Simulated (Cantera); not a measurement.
## Stirred combustor or abatement burner

A perfectly stirred reactor is fed with C₂H₆ : O₂ : N₂ = 1 : 4.55 : 17.1 (molar parts), equivalence ratio 0.77, at 1.00 bar; it is adiabatic with a 725 K inlet, and is followed from long to short residence time, starting on the burning branch (τ in s: 0.36, 0.088, 0.022, 0.0052, 0.0013, 0.00031, 7.6e-05, 1.8e-05, 4.5e-06).

Computed with Cantera and GRI-Mech 3.0 (53 species, 325 reactions).

| τ (s) | T (K) | x C₂H₆ | x O₂ | x OH | x H₂O | x N₂O | x CH₂CO |
|---|---|---|---|---|---|---|---|
| 0.36 | 2265 | 4.26e-8 | 0.0437 | 0.00498 | 0.125 | 3.60e-7 | 3.18e-8 |
| 0.088 | 2263 | 1.68e-7 | 0.0448 | 0.00528 | 0.125 | 3.69e-7 | 1.32e-7 |
| 0.022 | 2248 | 6.29e-7 | 0.0461 | 0.00604 | 0.124 | 3.64e-7 | 5.48e-7 |
| 0.0052 | 2198 | 2.32e-6 | 0.0479 | 0.00759 | 0.121 | 3.33e-7 | 2.28e-6 |
| 0.0013 | 2116 | 7.78e-6 | 0.0506 | 0.00916 | 0.117 | 2.74e-7 | 7.25e-6 |
| 0.00031 | 2008 | 2.85e-5 | 0.0545 | 0.00988 | 0.112 | 2.20e-7 | 2.06e-5 |
| 7.6e-5 | 1884 | 0.000135 | 0.0632 | 0.00858 | 0.108 | 1.72e-7 | 7.01e-5 |
| 1.8e-5 | 725 | 0.0442 | 0.201 | <1e-12 | <1e-12 | <1e-12 | <1e-12 |
| 4.5e-6 | 725 | 0.0442 | 0.201 | <1e-12 | <1e-12 | <1e-12 | <1e-12 |
x: mole fraction; the columns are a selection and need not sum to one.
